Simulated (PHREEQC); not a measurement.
A made-up water analysis in mg/kgw, 45 °C, pH 7.07:

```tsv
constituent	mg/kgw
Na	2840
K	187
Ca	302
Mg	443
Cl	6030
S(6) as SO4	438
Alkalinity as HCO3	5.75
B	22.9
Ba	2.75
```

Valence states are taken as typed.

Equilibrium calculation in PHREEQC: Pitzer model, pitzer.dat.

Problem. The ionic strength comes out as 0.210 mol/kgw. What activity coefficients do MgB(OH)4+, Cl-, CaB(OH)4+, K+, SO4-2 get?

Solution. MgB(OH)4+ 0.71, Cl- 0.71, CaB(OH)4+ 0.70, K+ 0.72, SO4-2 0.17. Single-ion values are on the MacInnes scale.

No solid was allowed to form. The solution is supersaturated, for example in Barite, so a real one may precipitate; this is no full list. Away from 25 °C the constants follow the database's enthalpies or fits; those with neither stay at their 25 °C values.
